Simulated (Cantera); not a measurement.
Predominance diagram of Cr at 1100 K against the partial pressures of O2 and N2 (log10, bar). Cantera with NASA thermochemical tables; ideal gases at 1 bar, condensed phases pure. Candidates: Cr(s), CrN(s), Cr2N(s), Cr2O3(s). Only these pure phases compete in this equilibrium. 

```
log p(N2) \ log p(O2)
        columns: -29, -27.5, -25.9, -24.4, -22.9, -21.4, -19.8, -18.3, -16.8, -15.3, -13.7, -12.2, -10.7, -9.2, -7.6, -6.1, -4.6, -3.1, -1.5, 0
      0  A A A B B B B B B B B B B B B B B B B B
   -2.3  C C B B B B B B B B B B B B B B B B B B
   -4.7  D D B B B B B B B B B B B B B B B B B B
     -7  D D B B B B B B B B B B B B B B B B B B
   -9.3  D D B B B B B B B B B B B B B B B B B B
  -11.7  D D B B B B B B B B B B B B B B B B B B
    -14  D D B B B B B B B B B B B B B B B B B B
  -16.3  D D B B B B B B B B B B B B B B B B B B
  -18.7  D D B B B B B B B B B B B B B B B B B B
    -21  D D B B B B B B B B B B B B B B B B B B
```

A: CrN(s); B: Cr2O3(s); C: Cr2N(s); D: Cr(s).
